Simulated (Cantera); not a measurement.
Charge: 1 mol acetone, 0.039 mol O₂, 2.8 mol H₂, at 1702 °C and 0.00940 bar.

Cantera equilibrium calculation (NASA polynomials, part measured and part estimated; ideal gas, pure solids and liquids). Candidate condensed phases: C, C₆H₆, C₇H₈, C₈H₁₈, H₂O; 110 gas species. The feed counts by its element totals alone. Kinetics and transport are ignored.

Base state: H₂ 0.831, CO 0.156, H 0.0129, C₂H₂ (acetylene) 0.000540 (mole fractions); condensed: C(graphite).

Question: What changes in the equilibrium state with this change: acetone replaced by C₂H₄?

Answer: 
```tsv
species	before	after
H₂	0.831	0.970
CO	0.156	0.0159
H	0.0129	0.0139
C₂H₂ (acetylene)	0.000540	0.000630
C(graphite), mol	1.91	1.92
```

Question: What changes in the equilibrium state with this change: temperature from 1702 °C to 2100 °C?

Answer: 
```csv
species,before,after
H₂,0.831,0.726
CO,0.156,0.147
H,0.0129,0.123
C₂H,1.44e-7,4.08e-5
C₄H₂,1.41e-7,1.13e-5
C₂H₂ (acetylene),0.000540,0.00447
"C(graphite), mol",1.91,1.86
```

Question: What changes in the equilibrium state with this change: acetone replaced by C₃H₈?

Answer: 
```csv
species,before,after
H₂,0.831,0.974
H,0.0129,0.0139
CO,0.156,0.0113
C₂H₂ (acetylene),0.000540,0.000633
"C(graphite), mol",1.91,2.91
```
